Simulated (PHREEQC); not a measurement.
## Copper plating or etch bath (model solution)

Consider water at 25 °C with 0.0048 mol/kgw Cu(BF4)2 and 0.0052 mol/kgw H2SO4. Closed to the air; pH follows from the charge balance.

Computed with PHREEQC (ion-association model, wateq4f.dat).

### Question
Give the saturation index SI = log(IAP/K) of Tenorite (CuO), CuF2:2H2O (CuF2:2H2O), Chalcanthite (CuSO4:5H2O), before anything precipitates. Which could form?

### Answer
Tenorite -5.99; CuF2:2H2O -4.69; Chalcanthite -2.77. All of them are undersaturated. (pH 2.14.)

Real BF4- forms and hydrolyses slowly; the run takes it at equilibrium.
